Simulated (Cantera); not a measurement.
Input (Python, Cantera):

```python
import numpy as np
import cantera as ct

gas = ct.Solution("gri30.yaml")
gas.TPX = 1248, 38000, {'C2H4': 1, 'O2': 1.8, 'N2': 30}
reactor = ct.IdealGasReactor(gas, energy="on", clone=False)
net = ct.ReactorNet([reactor])
net.rtol, net.atol = 1e-08, 1e-16
show = ['C2H4', 'O2', 'HO2', 'C2H6', 'CO2']
times = np.geomspace(7e-06, 2, 16)

steps = ct.SolutionArray(gas, extra=["t"])
rows = []
print(f"{'t/s':>10s}{'T/K':>9s}{'P/Pa':>11s}" + "".join(f"{s:>11s}" for s in show))
for t in times:
    while net.time < t:
        t_next = net.step()
        steps.append(gas.state, t=t_next)
    rows.append([np.interp(t, steps.t, y) for y in (steps.T, steps.P, *steps(*show).X.T)])
    print(f"{t:10.3e}{rows[-1][0]:9.1f}{rows[-1][1]:11.4g}" + "".join(f"{x:11.3e}" for x in rows[-1][2:]))
rate = np.gradient(steps.T, steps.t)
print("integrator steps:", len(steps.t))
if steps.T.max() > steps.T[0] + 200:
    print(f"time of steepest temperature rise: {steps.t[rate.argmax()]:.4e} s")
gas.TPX = 1248, 38000, {'C2H4': 1, 'O2': 1.8, 'N2': 30}
gas.equilibrate("UV")
print(f"equilibrium (UV): T = {gas.T:.1f} K  " + "  ".join(f"{s} {gas[s].X[0]:.3e}" for s in show))
```

Result:

```
       t/s      T/K       P/Pa       C2H4         O2        HO2       C2H6        CO2
 7.000e-06   1248.0    3.8e+04  3.049e-02  5.488e-02  9.606e-13  7.456e-23  4.145e-19
 1.617e-05   1248.0    3.8e+04  3.049e-02  5.488e-02  4.743e-12  2.264e-21  5.640e-18
 3.737e-05   1248.0    3.8e+04  3.049e-02  5.488e-02  2.872e-11  7.838e-20  7.762e-17
 8.635e-05   1248.0    3.8e+04  3.049e-02  5.488e-02  2.716e-10  6.464e-18  1.461e-15
 1.995e-04   1248.0    3.8e+04  3.049e-02  5.488e-02  1.002e-08  9.125e-15  8.945e-14
 4.610e-04   1248.2  3.801e+04  3.043e-02  5.481e-02  2.329e-05  5.051e-08  3.333e-08
 1.065e-03   1915.7  6.073e+04  3.219e-13  1.243e-04  1.978e-08  1.373e-18  1.378e-02
 2.461e-03   1937.3  6.133e+04  6.844e-22  5.877e-05  9.985e-09  2.310e-26  1.396e-02
 5.688e-03   1957.5  6.189e+04  9.580e-22  2.041e-05  3.750e-09  1.415e-26  1.373e-02
 1.314e-02   1971.3  6.228e+04  2.361e-21  5.226e-06  1.016e-09  2.597e-26  1.357e-02
 3.037e-02   1978.6  6.248e+04  5.230e-21  1.181e-06  2.333e-10  4.656e-26  1.348e-02
 7.016e-02   1981.7  6.256e+04  1.045e-20  3.327e-07  6.766e-11  9.115e-26  1.344e-02
 1.621e-01   1982.6  6.259e+04  1.673e-20  1.947e-07  4.101e-11  1.649e-25  1.343e-02
 3.746e-01   1982.8  6.259e+04  1.642e-20  1.863e-07  3.938e-11  1.538e-25  1.343e-02
 8.656e-01   1982.9   6.26e+04  1.429e-20  1.862e-07  3.938e-11  1.215e-25  1.344e-02
 2.000e+00   1983.0   6.26e+04  1.303e-20  1.863e-07  3.941e-11  1.041e-25  1.344e-02
integrator steps: 1982
time of steepest temperature rise: 7.3701e-04 s
equilibrium (UV): T = 1983.1 K  C2H4 1.378e-20  O2 1.865e-07  HO2 3.945e-11  C2H6 1.175e-25  CO2 1.344e-02
```

Detailed kinetics in Cantera: GRI-Mech 3.0 (53 species, 325 reactions). GRI-Mech 3.0 was tuned for natural gas; its chemistry of ethylene as a main component is partial and can be far from experiment.
